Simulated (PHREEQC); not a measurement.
PHREEQC input (ion-association model, phreeqc.dat):

```
SOLUTION 1
  temp 25
  units mmol/kgw
  pH 7 charge
  N(5) 36
  Sr 18
END
```

Output:

```
Initial solution 1.

-----------------------------Solution composition------------------------------

	Elements           Molality       Moles

	N(5)              3.600e-02   3.600e-02
	Sr                1.800e-02   1.800e-02

----------------------------Description of solution----------------------------

                                       pH  =   6.977      Charge balance
                                       pe  =   4.000
    Specific Conductance (µS/cm,  25°C)  = 3839
                        Density (g/cm³)  =   1.00009
                               Volume (L)  =   1.00372
                        Activity of water  =   0.999
                 Ionic strength (mol/kgw)  =   5.400e-02
                       Mass of water (kg)  =   1.000e+00
                 Total alkalinity (eq/kg)  =   1.629e-18
                       Temperature (°C)  =  25.00
                  Electrical balance (eq)  =  -1.624e-16
 Percent error, 100*(Cat-|An|)/(Cat+|An|)  =  -0.00
                               Iterations  =   4
                                  Total H  = 1.110124e+02
                                  Total O  = 5.561422e+01

----------------------------Distribution of species----------------------------

                                               Log       Log       Log    mole V
   Species          Molality    Activity  Molality  Activity     Gamma  cm³/mol

   H+              1.239e-07   1.054e-07    -6.907    -6.977    -0.070      0.00
   OH-             1.190e-07   9.592e-08    -6.925    -7.018    -0.094     -3.86
   H2O             5.551e+01   9.991e-01     1.744    -0.000     0.000     18.07
H(0)          1.554e-25
   H2              7.771e-26   7.868e-26   -25.110   -25.104     0.005     28.61
N(5)          3.600e-02
   NO3-            3.600e-02   2.883e-02    -1.444    -1.540    -0.096     29.68
O(0)          0.000e+00
   O2              0.000e+00   0.000e+00   -42.178   -42.173     0.005     30.40
Sr            1.800e-02
   Sr+2            1.800e-02   8.386e-03    -1.745    -2.076    -0.332    -17.28
   SrOH+           4.966e-09   4.076e-09    -8.304    -8.390    -0.086     (0)

------------------------------Saturation indices-------------------------------

  Phase               SI** log IAP   log K(298 K,   1 atm)

  H2(g)           -22.00    -25.10   -3.10  H2
  H2O(g)           -1.50     -0.00    1.50  H2O
  O2(g)           -39.28    -42.17   -2.89  O2

**For a gas, SI = log10(fugacity). Fugacity = pressure * phi / 1 atm.
  For ideal gases, phi = 1.
```

Precipitation was switched off in this run. Rows of some solids may be left out of the saturation table. The pe isn't typed and stays at its default of 4, so the indices of metals, sulfur and redox gases mean little.
